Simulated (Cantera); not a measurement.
What does this Cantera script print?

```python
import numpy as np
import cantera as ct

gas_names = """
    O2 H2O
""".split()
cond_names = """
    Cu(cr) CuO(s) CuO2H2(s) Cu2O(s)
""".split()


# ... load() reads the species with a 1 bar reference pressure and builds the phases ...
species = {s.name: s for s in load("nasa_gas.yaml", gas_names) + load("nasa_condensed.yaml", cond_names)}
T = 1225
g = {n: (s.thermo.h(T) - T * s.thermo.s(T)) / (ct.gas_constant * T * np.log(10)) for n, s in species.items()}
valid = cond_names  # the entries whose range holds T


def stable(la, lb):
    # potentials (over RT ln 10) of the two non-metals from log10 p(O2) and log10 p(H2O) in bar
    mu = {}
    mu["O"] = (g["O2"] + la) / 2
    mu["H"] = (g["H2O"] + lb - 1 * mu["O"]) / 2
    cost = {}
    for n in valid:
        c = species[n].composition
        cost[n] = (g[n] - sum(c.get(e, 0) * m for e, m in mu.items())) / c["Cu"]
    return min(cost, key=cost.get)


results = []
for lb in [0, -1.4, -2.9, -4.3, -5.7, -7.1, -8.6, -10, -11.4, -12.9, -14.3, -15.7, -17.1, -18.6, -20]:
    row = [stable(la, lb) for la in [-13, -12.1, -11.1, -10.2, -9.3, -8.4, -7.4, -6.5, -5.6, -4.6, -3.7, -2.8, -1.9, -0.9, 0]]
    results.append(row)
    print(f"{lb:6.1f}  " + " ".join(f"{valid.index(n):x}" for n in row))
print("key: " + ", ".join(f"{i:x} {n}" for i, n in enumerate(valid)))
```

Output:

```
   0.0  0 0 0 0 0 0 0 3 3 3 3 3 3 1 1
  -1.4  0 0 0 0 0 0 0 3 3 3 3 3 3 1 1
  -2.9  0 0 0 0 0 0 0 3 3 3 3 3 3 1 1
  -4.3  0 0 0 0 0 0 0 3 3 3 3 3 3 1 1
  -5.7  0 0 0 0 0 0 0 3 3 3 3 3 3 1 1
  -7.1  0 0 0 0 0 0 0 3 3 3 3 3 3 1 1
  -8.6  0 0 0 0 0 0 0 3 3 3 3 3 3 1 1
 -10.0  0 0 0 0 0 0 0 3 3 3 3 3 3 1 1
 -11.4  0 0 0 0 0 0 0 3 3 3 3 3 3 1 1
 -12.9  0 0 0 0 0 0 0 3 3 3 3 3 3 1 1
 -14.3  0 0 0 0 0 0 0 3 3 3 3 3 3 1 1
 -15.7  0 0 0 0 0 0 0 3 3 3 3 3 3 1 1
 -17.1  0 0 0 0 0 0 0 3 3 3 3 3 3 1 1
 -18.6  0 0 0 0 0 0 0 3 3 3 3 3 3 1 1
 -20.0  0 0 0 0 0 0 0 3 3 3 3 3 3 1 1
key: 0 Cu(cr), 1 CuO(s), 2 CuO2H2(s), 3 Cu2O(s)
```

Source: NASA polynomial tables (part measured, part estimated), evaluated in Cantera.
